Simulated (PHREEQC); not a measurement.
PHREEQC input (Pitzer model, pitzer.dat):

```
SOLUTION 1
  temp 20
  units mol/kgw
  pH 7 charge
  Cl 3.4
  K 3.681
  S(6) 0.161
  Si 6e-05
END
```

Output (species under 1e-08 mol/kgw left out):

```
Initial solution 1.

-----------------------------Solution composition------------------------------

	Elements           Molality       Moles

	Cl                3.400e+00   3.400e+00
	K                 3.681e+00   3.681e+00
	S(6)              1.610e-01   1.610e-01
	Si                6.000e-05   6.000e-05

----------------------------Description of solution----------------------------

                                       pH  =   1.547      Charge balance
                                       pe  =   4.000
    Specific Conductance (µS/cm,  20°C)  = 202682
                        Density (g/cm³)  =   1.14966
                               Volume (L)  =   1.11335
                        Activity of water  =   0.885
                 Ionic strength (mol/kgw)  =   3.839e+00
                       Mass of water (kg)  =   1.000e+00
                 Total alkalinity (eq/kg)  =  -4.100e-02
                       Temperature (°C)  =  20.00
                  Electrical balance (eq)  =  -3.783e-09
 Percent error, 100*(Cat-|An|)/(Cat+|An|)  =  -0.00
                               Iterations  =  20
                         Gamma iterations  =   5
                      Osmotic coefficient  =   0.93403
                         Density of water  =   0.99820
                                  Total H  = 1.110537e+02
                                  Total O  = 5.615046e+01

----------------------------Distribution of species----------------------------

                                                    MacInnes  MacInnes
                                MacInnes       Log       Log       Log    mole V
   Species          Molality    Activity  Molality  Activity     Gamma  cm³/mol

   H+              1.917e-02   2.836e-02    -1.717    -1.547     0.170      0.00
   H2O             5.551e+01   8.850e-01     1.744    -0.053     0.000     18.05
Cl            3.400e+00
   Cl-             3.400e+00   1.935e+00     0.531     0.287    -0.245     19.56
K             3.681e+00
   K+              3.681e+00   2.019e+00     0.566     0.305    -0.261     11.10
S(6)          1.610e-01
   SO4-2           1.392e-01   3.402e-03    -0.856    -2.468    -1.612     23.49
   HSO4-           2.183e-02   8.009e-03    -1.661    -2.096    -0.436     41.38
Si            6.000e-05
   H4SiO4          6.000e-05   6.024e-05    -4.222    -4.220     0.002     52.53

------------------------------Saturation indices-------------------------------

  Phase               SI** log IAP   log K(293 K,   1 atm)

  Arcanite          0.09     -1.86   -1.95  K2SO4
  Chalcedony       -0.50     -4.11   -3.61  SiO2
  H2O(g)           -1.69     -0.05    1.63  H2O
  Misenite        -13.31    -24.12  -10.81  K8H6(SO4)7
  Quartz           -0.06     -4.11   -4.05  SiO2
  SiO2(a)          -1.41     -4.11   -2.71  SiO2
  Sylvite          -0.25      0.59    0.84  KCl

**For a gas, SI = log10(fugacity). Fugacity = pressure * phi / 1 atm.
  For ideal gases, phi = 1.
```

No solid was allowed to form. Saturation is exceeded, for instance for Arcanite; the values hold only as long as no solid forms. In brines, pH and single-ion activities rest on the MacInnes convention. Rows of some solids may be left out of the saturation table. The pe isn't typed and stays at its default of 4, so the indices of metals, sulfur and redox gases mean little.
